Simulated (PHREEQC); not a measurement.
PHREEQC input (ion-association model, wateq4f.dat):

```
SOLUTION 1
  temp 25
  units mmol/kgw
  pH 7 charge
  N(5) 10.55
  Ag 1.25
  Na 9.3
END
```

Output (species under 1e-12 mol/kgw left out):

```
Initial solution 1.

-----------------------------Solution composition------------------------------

	Elements           Molality       Moles

	Ag                1.250e-03   1.250e-03
	N(5)              1.055e-02   1.055e-02
	Na                9.300e-03   9.300e-03

----------------------------Description of solution----------------------------

                                       pH  =   6.976      Charge balance
                                       pe  =   4.000
                        Activity of water  =   1.000
                 Ionic strength (mol/kgw)  =   1.054e-02
                       Mass of water (kg)  =   1.000e+00
                 Total alkalinity (eq/kg)  =   1.919e-17
                       Temperature (°C)  =  25.00
                  Electrical balance (eq)  =  -6.396e-12
 Percent error, 100*(Cat-|An|)/(Cat+|An|)  =  -0.00
                               Iterations  =   3
                                  Total H  = 1.110124e+02
                                  Total O  = 5.553787e+01

----------------------------Distribution of species----------------------------

                                               Log       Log       Log    mole V
   Species          Molality    Activity  Molality  Activity     Gamma  cm³/mol

   H+              1.160e-07   1.057e-07    -6.936    -6.976    -0.040      0.00
   OH-             1.054e-07   9.464e-08    -6.977    -7.024    -0.047     (0)
   H2O             5.551e+01   9.996e-01     1.744    -0.000     0.000     18.07
Ag            1.250e-03
   Ag+             1.245e-03   1.120e-03    -2.905    -2.951    -0.046     (0)
   AgNO3           5.414e-06   5.428e-06    -5.266    -5.265     0.001     (0)
   AgOH            1.056e-08   1.059e-08    -7.976    -7.975     0.001     (0)
N(5)          1.055e-02
   NO3-            1.054e-02   9.451e-03    -1.977    -2.025    -0.048     (0)
   AgNO3           5.414e-06   5.428e-06    -5.266    -5.265     0.001     (0)
Na            9.300e-03
   Na+             9.300e-03   8.378e-03    -2.032    -2.077    -0.045     (0)

------------------------------Saturation indices-------------------------------

  Phase               SI** log IAP   log K(298 K,   1 atm)

  Ag2O             -4.53      8.05   12.58  Ag2O
  AgMetal           6.56     -6.95  -13.51  Ag
  H2(g)           -21.95    -25.10   -3.15  H2
  H2O(g)           -1.51     -0.00    1.51  H2O
  O2(g)           -39.28    -42.18   -2.89  O2

**For a gas, SI = log10(fugacity). Fugacity = pressure * phi / 1 atm.
  For ideal gases, phi = 1.
```

This is a speciation only: nothing precipitates in the calculation. Rows of some solids may be left out of the saturation table. The pe isn't typed and stays at its default of 4, so the indices of metals, sulfur and redox gases mean little.
